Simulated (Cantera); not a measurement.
# Ignition delay

Mixture: 2.79 % C₂H₄, 20.4 % O₂, 76.8 % N₂, equivalence ratio 0.41, at 10.0 bar, adiabatic and at constant volume. Ignition delay is the time to a rise of 400 K.

Model: GRI-Mech 3.0 (53 species, 325 reactions), integrated in Cantera. GRI-Mech 3.0 was tuned for natural gas; its chemistry of ethylene as a main component is partial and can be far from experiment.

| T0 (K) | delay (ms) |
|---|---|
| 1200 | 0.972 |
| 1300 | 0.106 |
| 1400 | 0.0185 |
| 1500 | 0.00739 |
| 1600 | 0.00416 |
| 1700 | 0.00273 |

The apparent activation energy between 1500 and 1700 K comes out as 110 kJ/mol.
